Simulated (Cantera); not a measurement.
A perfectly stirred reactor is fed with C₂H₄ : O₂ : N₂ = 0.0075 : 0.04 : 1 (molar parts), equivalence ratio 0.56, at 760 Torr; it is held at 1375 K, and followed from long to short residence time.

Computed with Cantera and GRI-Mech 3.0 (53 species, 325 reactions). GRI-Mech 3.0 was tuned for natural gas; its chemistry of ethylene as a main component is partial and can be far from experiment. The temperature is held fixed by assumption; the heat of reaction is taken as removed at once.

One state of this run: x C₂H₄ = 1.99e-6; x O₂ = 0.0167; x N₂O = 8.53e-7; x CO = 7.37e-5; x HO₂ = 5.91e-7; x C₂H₆ = 1.67e-11; x CH₃ = 6.96e-8. x: mole fraction; the columns are a selection and need not sum to one.

Which value of τ (s) does it belong to?
A. 1.2
B. 0.0097
C. 0.24
D. 2.7

A, 1.2
